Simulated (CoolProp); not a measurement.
The fluid at 316.34 K and 0.794 MPa flows at 0.13 m/s in a round tube of 4.6 mm bore and 15 µm roughness, fully developed (64/Re and Nu = 3.66 if laminar; Colebrook and Gnielinski if turbulent). The same conditions are run with several fluids, on thermodynamics alone (safety and materials aside).

Values from CoolProp's reference Helmholtz-energy equation of state of each fluid (CHF3 (R23): Penoncello 2003; R13: Platzer 1990; R410A: Lemmon 2003; nitrogen: Span 2000; ammonia: Gao 2020). The equations of Platzer and Polt are older, rougher fits. Blends and air are pseudo-pure fits.

```json
[
 {"fluid": "CHF3 (R23)", "Reynolds number": "841", "Darcy friction factor": "[?]", "pressure drop (Pa/m)": "3.11", "heat-transfer coefficient (W/(m² K))": "12.4", "mass flow (kg/h)": "[?]"},
 {"fluid": "R13", "Reynolds number": "1310", "Darcy friction factor": "[?]", "pressure drop (Pa/m)": "3.01", "heat-transfer coefficient (W/(m² K))": "[?]", "mass flow (kg/h)": "[?]"},
 {"fluid": "R410A", "Reynolds number": "1030", "Darcy friction factor": "0.0621", "pressure drop (Pa/m)": "2.74", "heat-transfer coefficient (W/(m² K))": "[?]", "mass flow (kg/h)": "0.187"},
 {"fluid": "nitrogen", "Reynolds number": "270", "Darcy friction factor": "0.237", "pressure drop (Pa/m)": "3.68", "heat-transfer coefficient (W/(m² K))": "21.8", "mass flow (kg/h)": "0.0658"},
 {"fluid": "ammonia", "Reynolds number": "311", "Darcy friction factor": "0.206", "pressure drop (Pa/m)": "2.09", "heat-transfer coefficient (W/(m² K))": "21.9", "mass flow (kg/h)": "[?]"}
]
```

Question: What belongs in the gaps?

Answer: 
- CHF3 (R23), Darcy friction factor: 0.0761
- CHF3 (R23), mass flow (kg/h): 0.173
- R13, Darcy friction factor: 0.0488
- R13, heat-transfer coefficient (W/(m² K)): 11.1
- R13, mass flow (kg/h): 0.261
- R410A, heat-transfer coefficient (W/(m² K)): 12.3
- ammonia, mass flow (kg/h): 0.0430

Transport values come from each fluid's own correlations; those of R13 are estimates that may be off by 10 % or more.
